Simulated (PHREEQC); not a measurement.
Model water analysis in mg/kgw, 30 °C, pH 3.73, pe 8.3: Na 39.6; K 40.3; Ca 38.1; Mg 18.3; Cl 5.86; S(6) as SO4 309; Mn(2) 0.318; Cu(2) 0.0737; Ba 2.75.

Valence states are taken as typed.

All values are PHREEQC results (ion-association model, wateq4f.dat), not measurements.

```csv
quantity,before,after
ionic strength (mol/kgw),0.00977,0.0343
SO4-2 (mol/kgw),0.00276,0.00985
Ca+2 (mol/kgw),0.000756,0.00247
Mg+2 (mol/kgw),0.000566,0.00178
HSO4- (mol/kgw),4.12e-5,0.000120
Ba+2 (mol/kgw),1.24e-5,3.53e-5
SI of Gypsum (CaSO4:2H2O),-1.45,-0.61
SI of Barite (BaSO4),+2.08,+2.85
```

Question: What was changed between the two runs?
(A) temperature from 30 to 85 °C at the same typed pH
(B) Ba from 2.75 to 1.38 mg/kgw
(C) all concentrations times 4 at the same typed pH

Answer: C, all concentrations times 4 at the same typed pH

No solid was allowed to form. Some of these states are supersaturated (in Barite, for instance).
